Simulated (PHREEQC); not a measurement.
Part of a PHREEQC output (ion-association model, wateq4f.dat) (species under 1e-09 mol/kgw left out):

```
Initial solution 1.

-----------------------------Solution composition------------------------------

	Elements           Molality       Moles

	Ca                1.800e-04   1.800e-04
	Cl                2.000e-02   2.000e-02
	K                 2.000e-02   2.000e-02
	Na                1.100e-02   1.100e-02
	S(6)              5.680e-03   5.680e-03

----------------------------Description of solution----------------------------

                                       pH  =   7.121      Charge balance
                                       pe  =   4.000
                        Activity of water  =   0.999
                 Ionic strength (mol/kgw)  =   3.614e-02
                       Mass of water (kg)  =   1.000e+00
                 Total alkalinity (eq/kg)  =  -1.383e-18
                       Temperature (°C)  =  20.00
                  Electrical balance (eq)  =  -2.463e-16
 Percent error, 100*(Cat-|An|)/(Cat+|An|)  =  -0.00
                               Iterations  =   4
                                  Total H  = 1.110124e+02
                                  Total O  = 5.552894e+01

----------------------------Distribution of species----------------------------

                                               Log       Log       Log    mole V
   Species          Molality    Activity  Molality  Activity     Gamma  cm³/mol

   OH-             1.076e-07   8.971e-08    -6.968    -7.047    -0.079     (0)
   H+              8.713e-08   7.561e-08    -7.060    -7.121    -0.062      0.00
   H2O             5.551e+01   9.990e-01     1.744    -0.000     0.000     18.05
Ca            1.800e-04
   Ca+2            1.433e-04   7.397e-05    -3.844    -4.131    -0.287     (0)
   CaSO4           3.667e-05   3.697e-05    -4.436    -4.432     0.004     (0)
Cl            2.000e-02
   Cl-             2.000e-02   1.670e-02    -1.699    -1.777    -0.078     (0)
K             2.000e-02
   K+              1.967e-02   1.642e-02    -1.706    -1.785    -0.078     (0)
   KSO4-           3.274e-04   2.774e-04    -3.485    -3.557    -0.072     (0)
Na            1.100e-02
   Na+             1.086e-02   9.155e-03    -1.964    -2.038    -0.074     (0)
   NaSO4-          1.377e-04   1.167e-04    -3.861    -3.933    -0.072     (0)
S(6)          5.680e-03
   SO4-2           5.178e-03   2.627e-03    -2.286    -2.581    -0.295     (0)
   KSO4-           3.274e-04   2.774e-04    -3.485    -3.557    -0.072     (0)
   NaSO4-          1.377e-04   1.167e-04    -3.861    -3.933    -0.072     (0)
   CaSO4           3.667e-05   3.697e-05    -4.436    -4.432     0.004     (0)
   HSO4-           2.063e-08   1.735e-08    -7.685    -7.761    -0.075     (0)

------------------------------Saturation indices-------------------------------

  Phase               SI** log IAP   log K(293 K,   1 atm)

  Gypsum           -2.13     -6.71   -4.58  CaSO4:2H2O
  H2(g)           -22.24    -25.37   -3.13  H2
  H2O(g)           -1.64     -0.00    1.64  H2O
  Halite           -5.39     -3.82    1.57  NaCl
  Mirabilite       -5.31     -6.66   -1.35  Na2SO4:10H2O
  O2(g)           -40.43    -43.28   -2.85  O2
  Portlandite     -13.08     10.11   23.19  Ca(OH)2
  Thenardite       -6.49     -6.66   -0.17  Na2SO4

**For a gas, SI = log10(fugacity). Fugacity = pressure * phi / 1 atm.
  For ideal gases, phi = 1.
```

What share of the K does its main species hold, and what mean charge does dissolved K carry?

K+ holds 98 % of the K; over all its species the charge per K is 0.97.

No solid was allowed to form. Complexes and solids missing from the database can't appear. Rows of some solids may be left out of the saturation table. The pe isn't typed and stays at its default of 4, so the indices of metals, sulfur and redox gases mean little.
